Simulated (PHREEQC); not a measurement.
0.099 mol of Pyrite (FeS2) reacts with 1 kg of water holding 0.0014 mol NaCl at 25 °C by the database's rate law, with log area 0.4 (m² per mol), exponents 0.67, 0.5 (O2) and -0.11 (H+). Oxygen alone is held at its pressure in air (log pO2 = -0.68). CO2 from the air is kept out. Nothing may precipitate in this run.

Computed with PHREEQC (ion-association model, phreeqc.dat).

| time (s) | pH | dissolved Fe (mol/kgw) | dissolved S (mol/kgw) |
|---|---|---|---|
| 2500000 | 3.44 | 0.000171 | 0.000342 |
| 5000000 | 3.24 | 0.000322 | 0.000644 |
| 7500000 | … | 0.000467 | 0.000935 |
| 1.00e7 | … | 0.000609 | 0.00122 |
| 1.25e7 | … | 0.000749 | 0.00150 |
| 1.50e7 | … | 0.000886 | 0.00177 |
| 1.75e7 | 2.90 | 0.00102 | 0.00204 |
| 2.00e7 | … | 0.00116 | 0.00231 |
| 2.25e7 | 2.84 | 0.00129 | 0.00258 |
| 2.50e7 | 2.81 | 0.00142 | 0.00284 |
| 2.75e7 | 2.78 | 0.00155 | 0.00310 |
| 3.00e7 | 2.76 | 0.00168 | 0.00336 |
| 3.25e7 | 2.74 | 0.00181 | 0.00362 |
| 3.50e7 | 2.72 | 0.00194 | 0.00387 |
| 3.75e7 | 2.70 | 0.00206 | 0.00413 |
| 4.00e7 | 2.68 | 0.00219 | 0.00438 |

Task: Some entries are withheld; supply them.

Result: 
- 7500000, pH: 3.12
- 1.00e7, pH: 3.05
- 1.25e7, pH: 2.99
- 1.50e7, pH: 2.94
- 2.00e7, pH: 2.87

Along this series the solution becomes supersaturated in solids that the run did not let form, among them Goethite.
